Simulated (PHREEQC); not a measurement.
Part of a PHREEQC output (ion-association model, phreeqc.dat) (species under 1e-09 mol/kgw left out):

```
Initial solution 1.

-----------------------------Solution composition------------------------------

	Elements           Molality       Moles

	Cl                1.300e+00   1.300e+00
	Li                4.800e-03   4.800e-03
	Na                2.400e-02   2.400e-02
	S(6)              1.440e-02   1.440e-02

----------------------------Description of solution----------------------------

                                       pH  =   0.037      Charge balance
                                       pe  =   4.000
    Specific Conductance (µS/cm,  80°C)  = 779457
                        Density (g/cm³)  =   0.99535
                               Volume (L)  =   1.05427
                        Activity of water  =   0.955
                 Ionic strength (mol/kgw)  =   1.315e+00
                       Mass of water (kg)  =   1.000e+00
                 Total alkalinity (eq/kg)  =  -1.300e+00
                       Temperature (°C)  =  80.00
                  Electrical balance (eq)  =   2.136e-17
 Percent error, 100*(Cat-|An|)/(Cat+|An|)  =   0.00
                               Iterations  =  11
                                  Total H  = 1.123124e+02
                                  Total O  = 5.556382e+01

----------------------------Distribution of species----------------------------

                                               Log       Log       Log    mole V
   Species          Molality    Activity  Molality  Activity     Gamma  cm³/mol

   H+              1.286e+00   9.191e-01     0.109    -0.037    -0.146      0.00
   H2O             5.551e+01   9.553e-01     1.744    -0.020     0.000     18.54
Cl            1.300e+00
   Cl-             1.300e+00   7.316e-01     0.114    -0.136    -0.250     18.93
Li            4.800e-03
   Li+             4.799e-03   3.050e-03    -2.319    -2.516    -0.197     -1.03
   LiSO4-          7.133e-07   4.270e-07    -6.147    -6.370    -0.223     (0)
Na            2.400e-02
   Na+             2.399e-02   1.715e-02    -1.620    -1.766    -0.146      1.09
   NaSO4-          6.025e-06   3.701e-06    -5.220    -5.432    -0.212     21.97
S(6)          1.440e-02
   HSO4-           1.411e-02   1.174e-02    -1.850    -1.930    -0.080     42.83
   SO4-2           2.819e-04   3.207e-05    -3.550    -4.494    -0.944     22.16
   NaSO4-          6.025e-06   3.701e-06    -5.220    -5.432    -0.212     21.97
   LiSO4-          7.133e-07   4.270e-07    -6.147    -6.370    -0.223     (0)

------------------------------Saturation indices-------------------------------

  Phase               SI** log IAP   log K(353 K,   1 atm)

  H2(g)            -8.30    -11.42   -3.13  H2
  H2O(g)           -0.35     -0.02    0.33  H2O
  Halite           -3.51     -1.90    1.61  NaCl
  O2(g)           -51.48    -54.59   -3.11  O2

**For a gas, SI = log10(fugacity). Fugacity = pressure * phi / 1 atm.
  For ideal gases, phi = 1.
```

Q: What share of the S does its main species hold, and what mean charge does dissolved S carry?

A: HSO4- holds 98 % of the S; over all its species the charge per S is -1.02.

Precipitation was switched off in this run. Ionic strength above about 0.7 mol/kgw puts this run outside the model's range. Species that the database lacks are ignored. Away from 25 °C the constants follow the database's enthalpies or fits; those with neither stay at their 25 °C values. Rows of some solids may be left out of the saturation table. The pe isn't typed and stays at its default of 4, so the indices of metals, sulfur and redox gases mean little. Solids whose constants lack an enthalpy keep their 25 °C log K in the table.
